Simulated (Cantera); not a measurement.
A perfectly stirred reactor is fed with C2H6 : O2 : N2 = 0.01 : 0.02 : 1 (molar parts), equivalence ratio 1.8, at 8.50 bar; it is held at 925 K, and followed from long to short residence time.

Cantera simulation using GRI-Mech 3.0 (53 species, 325 reactions); the numbers are that mechanism's predictions, not measurements. The temperature is held fixed by assumption; the heat of reaction is taken as removed at once.

One state of this run: x C2H6 = 0.000908; x O2 = 0.000907; x NO = <1e-12; x CH2CO = 0.000159; x HCO = 3.49e-9; x HO2 = 7.98e-6; x C2H4 = 0.00220. x: mole fraction; the columns are a selection and need not sum to one.

### Question
Which value of τ (s) does it belong to?
A. 0.77
B. 0.0037
C. 0.022
D. 0.054

### Answer
A, 0.77
